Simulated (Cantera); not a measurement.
Standard-state values (1 bar) from the NASA 1993 polynomials, evaluated with Cantera. Values are per mole of reaction as written; species without (g) are pure solids or liquids, kept so even where they would boil at 1 bar.

### Question
Between 398 and 848 K, where is each reaction favourable under standard conditions?
- 2 Hg(g) + O₂(g) = 2 HgO

### Answer
- 2 Hg(g) + O₂(g) = 2 HgO: ΔG° is -140 kJ at 398 K and 38 kJ at 848 K; it changes sign between 748 and 798 K. ΔH° is -287 kJ and ΔS° -383 J/K at 848 K.
